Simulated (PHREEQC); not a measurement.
## Brine (model solution)

Solution (25 °C): 1.7 mol MgSO4 per kg of water. Closed to the air; pH follows from the charge balance.

Computed with PHREEQC (Pitzer model, pitzer.dat).

Each row changes one thing in this solution. This is a speciation only: nothing precipitates in the calculation.

```csv
case,pH,MgOH+ (mol/kgw),HSO4- (mol/kgw),SI of Epsomite (MgSO4:7H2O),SI of Hexahydrite (MgSO4:6H2O)
as made,6.25,1.87e-6,1.38e-6,-0.45,-0.72
temperature from 25 to 65 °C,5.90,?,1.05e-5,-0.94,-0.87
temperature from 25 to 20 °C,6.31,1.44e-6,1.02e-6,-0.39,-0.71
0.02 mol/kgw Ca(OH)2 added,10.56,0.0368,6.93e-11,-0.47,-0.73
diluted 5-fold with water,6.73,7.67e-7,5.97e-7,-1.17,-1.44
MgSO4 from 1.7 to 1.87 mol/kgw,6.19,1.98e-6,1.46e-6,-0.39,?
```

### Question
Fill in the missing entries.

### Answer

- temperature from 25 to 65 °C, MgOH+ (mol/kgw): 1.18e-5
- MgSO4 from 1.7 to 1.87 mol/kgw, SI of Hexahydrite (MgSO4:6H2O): -0.65

Species that the database lacks are ignored. Some of these states are supersaturated (in Brucite, Gypsum, for instance). In brines, pH and single-ion activities rest on the MacInnes convention. Constants without temperature data keep their 25 °C values here.
